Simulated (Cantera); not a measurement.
Standard-state values (1 bar) from the NASA 1993 polynomials, evaluated with Cantera. Values are per mole of reaction as written; species without (g) are pure solids or liquids, kept so even where they would boil at 1 bar. VN, VO: taken at fixed stoichiometry.

N₂O(g) + V₂O₅ → 2 NO₂(g) + 2 VO, with ΔH° = 673.8 kJ and ΔS° = 207.9 J/K at 300 K.

**Question.** How far is the shortcut ΔG° ≈ ΔH°(300 K) − T·ΔS°(300 K) from the full temperature-dependent value at 750, 850, 950, 1050, 1150, 1250, 1350, 1450, 1550, 1650, 1750 K?

**Answer.** 
```csv
T (K),shortcut (kJ),full (kJ),difference (kJ),difference in log10 K,condensed phases
750,517.9,520.9,-3.0,0.21,"V₂O₅(s), VO(s)"
850,497.1,501.5,-4.4,0.27,"V₂O₅(s), VO(s)"
950,476.4,482.8,-6.4,0.35,"V₂O₅(l), VO(s)"
1050,455.6,470.5,-15.0,0.74,"V₂O₅(l), VO(s)"
1150,434.8,458.5,-23.7,1.08,"V₂O₅(l), VO(s)"
1250,414.0,446.5,-32.5,1.36,"V₂O₅(l), VO(s)"
1350,393.2,434.7,-41.5,1.60,"V₂O₅(l), VO(s)"
1450,372.4,422.9,-50.4,1.82,"V₂O₅(l), VO(s)"
1550,351.6,411.1,-59.4,2.00,"V₂O₅(l), VO(s)"
1650,330.8,399.3,-68.4,2.17,"V₂O₅(l), VO(s)"
1750,310.1,387.4,-77.4,2.31,"V₂O₅(l), VO(s)"
```
The shortcut ignores heat capacities and the phase changes listed.
